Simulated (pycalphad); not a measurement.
An equivalent pycalphad script:

```python
from pycalphad import Database, equilibrium, calculate, variables as v
import numpy as np
db = Database('COST507.tdb')
comps = ['MG', 'SI', 'CU', 'VA']
phases = ['BCC_A2', 'CU19SI6_ETA', 'CU33SI7_DELTA', 'CU4SI_EPSILON', 'CU56SI11_GAMMA', 'CUMG2', 'CUMGSI_SIGMA', 'CUMGSI_TAU', 'DIAMOND_A4', 'FCC_A1', 'HCP_A3', 'LAVES_C15', 'LIQUID', 'MG2SI']
eq = equilibrium(db, comps, phases, {v.X('SI'): 0.0625, v.X('CU'): 0.0028, v.T: np.arange(1650, 349, -40), v.P: 101325, v.N: 1}, output=['HM', 'SM'])
```

CALPHAD calculation (pycalphad, COST 507 light-alloy database (1999)), 1 atm. No gas phase is included, though pure Mg would boil below 1650 K. The database dates from 1999; later assessments differ in places, in temperatures and in the compounds included. Phase fractions are per mole of atoms. Diffusion is slow at the low end, where real alloys seldom reach equilibrium.

Results at three of the temperatures:

```
T = 1410.00 K, P = 101325 Pa, N = 1 mol of atoms
G = -83900 J/mol, H = 41498 J/mol, S = 88.94 J/(mol K)  (SER reference)
chemical potentials (J/mol): Mg -81745, Si -112171, Cu -172361
phase             fraction      x(Mg)      x(Si)      x(Cu)
LIQUID              1.0000     0.9347     0.0625     0.0028
```

```
T = 1210.00 K, P = 101325 Pa, N = 1 mol of atoms
G = -66618 J/mol, H = 34727 J/mol, S = 83.76 J/(mol K)  (SER reference)
chemical potentials (J/mol): Mg -64570, Si -93642, Cu -147132
phase             fraction      x(Mg)      x(Si)      x(Cu)
LIQUID              1.0000     0.9347     0.0625     0.0028
```

```
T = 450.00 K, P = 101325 Pa, N = 1 mol of atoms
G = -19071 J/mol, H = -327 J/mol, S = 41.66 J/(mol K)  (SER reference)
chemical potentials (J/mol): Mg -15553, Si -70589, Cu -43532
phase             fraction      x(Mg)      x(Si)      x(Cu)
HCP_A3              0.8041     1.0000   1.07e-11   1.74e-06
MG2SI               0.1875     0.6667     0.3333       none
CUMG2               0.0084     0.6667       none     0.3333
```

Changes of the phase set, refined by bisection:

| T (K) | phases above | phases below |
|---|---|---|
| 1088.0 | LIQUID | LIQUID + MG2SI |
| 909.4 | LIQUID + MG2SI | HCP_A3 + LIQUID + MG2SI |
| 751.5 | HCP_A3 + LIQUID + MG2SI | CUMG2 + HCP_A3 + MG2SI |

Database names, with the compositions (at.%) that they take in these runs: MG2SI: Mg 67 Si 33; CUMG2: Mg 67 Cu 33. HCP_A3 is hcp. An entry "none" or "no" means that the model of the phase leaves that element out.
